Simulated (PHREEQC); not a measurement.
Reverse-osmosis permeate (model solution)

Synthetic water in mg/kgw, 25 °C, pH 6.78, pe 12.2:

```
constituent         mg/kgw
------------------  ------
Na                    4.75
K                    0.138
Ca                    8.01
Mg                    1.25
Cl                    3.43
S(6) as SO4           29.2
Alkalinity as HCO3    1.51
Cu(2)               0.0248
```

Valence states are taken as typed.

Computed with PHREEQC (ion-association model, wateq4f.dat).

Task: Give the saturation index SI = log(IAP/K) of Magnesite (MgCO3), Atacamite (Cu2(OH)3Cl), Epsomite (MgSO4:7H2O), before anything precipitates. Which could form?

Result: Magnesite -4.53; Atacamite -4.49; Epsomite -5.84. All of them are undersaturated. (pH 6.78.)

The database's constant for dissolved Cu(OH)2 is higher than later reviews accept.
